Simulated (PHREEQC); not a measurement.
Part of a PHREEQC output (ion-association model, phreeqc.dat) (species under 1e-09 mol/kgw left out):

```
Initial solution 1.

-----------------------------Solution composition------------------------------

	Elements           Molality       Moles

	Cl                7.050e-02   7.050e-02
	Cu(2)             3.300e-02   3.300e-02
	Fe(3)             1.500e-03   1.500e-03
	S(6)              1.800e-01   1.800e-01

----------------------------Description of solution----------------------------

                                       pH  =   0.769      Charge balance
                                       pe  =   4.000
    Specific Conductance (µS/cm,  20°C)  = 62814
                        Density (g/cm³)  =   1.01347
                               Volume (L)  =   1.00875
                        Activity of water  =   0.992
                 Ionic strength (mol/kgw)  =   3.203e-01
                       Mass of water (kg)  =   1.000e+00
                 Total alkalinity (eq/kg)  =  -3.630e-01
                       Temperature (°C)  =  20.00
                  Electrical balance (eq)  =   5.944e-14
 Percent error, 100*(Cat-|An|)/(Cat+|An|)  =   0.00
                               Iterations  =  15
                                  Total H  = 1.113724e+02
                                  Total O  = 5.622622e+01

----------------------------Distribution of species----------------------------

                                               Log       Log       Log    mole V
   Species          Molality    Activity  Molality  Activity     Gamma  cm³/mol

   H+              2.177e-01   1.701e-01    -0.662    -0.769    -0.107      0.00
   H2O             5.551e+01   9.916e-01     1.744    -0.004     0.000     18.05
Cl            7.050e-02
   Cl-             6.946e-02   4.743e-02    -1.158    -1.324    -0.166     18.38
   CuCl+           9.763e-04   6.687e-04    -3.010    -3.175    -0.164      2.69
   FeCl+2          3.081e-05   7.845e-06    -4.511    -5.105    -0.594     (0)
   CuCl2           1.498e-05   1.612e-05    -4.825    -4.793     0.032     24.79
   FeCl2+          2.749e-06   1.953e-06    -5.561    -5.709    -0.149     (0)
   FeCl3           8.605e-09   9.264e-09    -8.065    -8.033     0.032     (0)
   CuCl3-          3.620e-09   2.480e-09    -8.441    -8.606    -0.164     (0)
Cu(2)         3.300e-02
   Cu+2            2.340e-02   6.719e-03    -1.631    -2.173    -0.542    -25.61
   CuSO4           8.608e-03   9.266e-03    -2.065    -2.033     0.032     12.42
   CuCl+           9.763e-04   6.687e-04    -3.010    -3.175    -0.164      2.69
   CuCl2           1.498e-05   1.612e-05    -4.825    -4.793     0.032     24.79
   CuCl3-          3.620e-09   2.480e-09    -8.441    -8.606    -0.164     (0)
Fe(3)         1.500e-03
   FeHSO4+2        6.953e-04   2.020e-04    -3.158    -3.695    -0.537     (0)
   FeSO4+          6.209e-04   4.411e-04    -3.207    -3.355    -0.149     (0)
   Fe(SO4)2-       9.014e-05   6.618e-05    -4.045    -4.179    -0.134     (0)
   Fe+3            5.939e-05   6.435e-06    -4.226    -5.191    -0.965     (0)
   FeCl+2          3.081e-05   7.845e-06    -4.511    -5.105    -0.594     (0)
   FeCl2+          2.749e-06   1.953e-06    -5.561    -5.709    -0.149     (0)
   FeOH+2          7.052e-07   1.796e-07    -6.152    -6.746    -0.594     (0)
   FeCl3           8.605e-09   9.264e-09    -8.065    -8.033     0.032     (0)
S(6)          1.800e-01
   HSO4-           1.416e-01   1.040e-01    -0.849    -0.983    -0.134     40.37
   SO4-2           2.830e-02   6.996e-03    -1.548    -2.155    -0.607     15.72
   CuSO4           8.608e-03   9.266e-03    -2.065    -2.033     0.032     12.42
   FeHSO4+2        6.953e-04   2.020e-04    -3.158    -3.695    -0.537     (0)
   FeSO4+          6.209e-04   4.411e-04    -3.207    -3.355    -0.149     (0)
   Fe(SO4)2-       9.014e-05   6.618e-05    -4.045    -4.179    -0.134     (0)

------------------------------Saturation indices-------------------------------

  Phase               SI** log IAP   log K(293 K,   1 atm)

  Fe(OH)3(a)       -7.79     -2.89    4.89  Fe(OH)3
  Goethite         -2.07     -2.89   -0.82  FeOOH
  H2(g)            -9.58    -12.67   -3.09  H2
  H2O(g)           -1.64     -0.00    1.63  H2O
  Hematite         -2.16     -5.78   -3.62  Fe2O3
  O2(g)           -65.84    -68.69   -2.85  O2

**For a gas, SI = log10(fugacity). Fugacity = pressure * phi / 1 atm.
  For ideal gases, phi = 1.
```

### Question
What share of the Cu does its main species hold, and what mean charge does dissolved Cu carry?

### Answer
Cu+2 holds 71 % of the Cu; over all its species the charge per Cu is 1.45.

This is a speciation only: nothing precipitates in the calculation. Rows of some solids may be left out of the saturation table. The pe isn't typed and stays at its default of 4, so the indices of metals, sulfur and redox gases mean little.
